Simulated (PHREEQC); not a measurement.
PHREEQC input (ion-association model, phreeqc.dat):

```
SOLUTION 1
  temp 25
  units mmol/kgw
  pH 7 charge
  S(6) 0.69
  Na 1.38
END
USE solution 1
INCREMENTAL_REACTIONS true
KINETICS 1
  Pyrite
    -m0 0.032
    -parms 1.7 0.67 0.5 -0.11
  -steps 80000 47000 74000 117000 187000 295000 470000 740000 1.17e+06 1.87e+06 2.95e+06 4.7e+06 7.4e+06 1.17e+07 1.87e+07 2.95e+07
  -cvode true
EQUILIBRIUM_PHASES 1
  O2(g) -0.68 10
SELECTED_OUTPUT 1
  -reset false
  -pH true
  -pe true
  -ionic_strength true
  -water true
  -kinetic_reactants Pyrite
  -totals Fe Na S Fe(2) Fe(3) S(-2) S(6)
  -molalities H+ Na+ Fe+2 SO4-2 OH- O2 HSO4- S-2 HS- H2S
    NaOH NaSO4- FeOH+ Fe(OH)3- FeSO4 FeHSO4+ Fe(HS)2 Fe(HS)3- Fe+3 FeOH+2
    Fe(OH)2+ Fe(OH)3 Fe(OH)4- Fe(OH)2 Fe2(OH)2+4 Fe3(OH)4+5 FeSO4+ FeHSO4+2 Fe(SO4)2-
  -saturation_indices Pyrite Goethite
PRINT
  -reset false
END
```

Selected output (columns that matter, 11 of 16 rows; time (s) added in front):

```
time (s)	pH	mu	Fe	Na	S	m_H+	m_Na+	m_SO4-2	m_OH-	m_HSO4-	si_Pyrite	si_Goethite	k_Pyrite	dk_Pyrite
80000	4.0038	0.0023031	4.0993e-05	0.00138	0.00077199	0.00010415	0.0013758	0.00076052	1.077e-10	6.2699e-06	-227.92	6.1209	0.031959	-4.0993e-05
201000	3.6892	0.0026179	9.4578e-05	0.00138	0.00087916	0.0002155	0.0013753	0.00085261	5.2372e-11	1.4366e-05	-226.66	6.0298	0.031905	-3.2251e-05
318000	3.5428	0.0028938	0.00014361	0.00138	0.00097723	0.00030263	0.0013749	0.0009312	3.7482e-11	2.1812e-05	-226.08	5.9625	0.031856	-4.9036e-05
505000	3.4024	0.0032928	0.00021907	0.00138	0.0011282	0.00041937	0.0013744	0.0010431	2.7233e-11	3.34e-05	-225.52	5.8764	0.031781	-7.546e-05
1.27e+06	3.1409	0.004615	0.00051	0.00138	0.00171	0.00077258	0.0013728	0.0014088	1.5075e-11	7.9909e-05	-224.48	5.6373	0.03149	-0.0001762
3.18e+06	2.8903	0.0070413	0.0011832	0.00138	0.0030563	0.0013931	0.00137	0.0020788	8.6009e-12	0.00020088	-223.55	5.2818	0.030817	-0.00040597
5.05e+06	2.7615	0.0089572	0.0018038	0.00138	0.0042977	0.0018889	0.0013679	0.0026074	6.4601e-12	0.00032941	-223.1	5.0488	0.030196	-0.00062065
8e+06	2.6303	0.011583	0.0027339	0.00138	0.0061579	0.0025785	0.0013653	0.0033251	4.8338e-12	0.0005496	-222.67	4.7822	0.029266	-0.00093004
2.01e+07	2.3642	0.020265	0.0061576	0.0013801	0.013005	0.0048631	0.001358	0.0055996	2.702e-12	0.0015704	-221.86	4.1813	0.025843	-0.0020305
5.05e+07	2.1152	0.036116	0.013108	0.0013802	0.026907	0.0088492	0.0013483	0.0093874	1.5837e-12	0.0042089	-221.13	3.5841	0.018893	-0.0040447
8e+07	2.0072	0.047288	0.018322	0.0013802	0.037335	0.011491	0.001343	0.011846	1.2611e-12	0.0064461	-220.82	3.3219	0.013681	-0.0052124
```

Along this series the solution becomes supersaturated in solids that the run did not let form, among them Goethite.
